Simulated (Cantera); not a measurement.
A Cantera script and its output.

```python
import numpy as np
import cantera as ct

gas = ct.Solution("gri30.yaml")


def delay(T, t_max=10):
    gas.TPX = T, 100000, {'C2H4': 1, 'O2': 2, 'N2': 7.52}
    reactor = ct.IdealGasConstPressureReactor(gas, clone=False)
    net = ct.ReactorNet([reactor])
    net.rtol, net.atol = 1e-8, 1e-16
    while net.time < t_max:
        t_old, T_old = net.time, reactor.T
        net.step()
        if reactor.T > T + 400:  # ignition: a rise of 400 K
            return t_old + (T + 400 - T_old) / (reactor.T - T_old) * (net.time - t_old)
    return np.nan


taus = []
for T in [1150, 1200, 1250, 1300, 1350, 1400]:
    taus.append(delay(T))
    print(f"T0 = {T:6g} K   tau = {taus[-1]:.4e} s")
```

Output:

```
T0 =   1150 K   tau = 1.9168e-03 s
T0 =   1200 K   tau = 5.1498e-04 s
T0 =   1250 K   tau = 1.9190e-04 s
T0 =   1300 K   tau = 1.0280e-04 s
T0 =   1350 K   tau = 6.6722e-05 s
T0 =   1400 K   tau = 4.7851e-05 s
```

Detailed kinetics in Cantera: GRI-Mech 3.0 (53 species, 325 reactions). GRI-Mech 3.0 was tuned for natural gas; its chemistry of ethylene as a main component is partial and can be far from experiment.
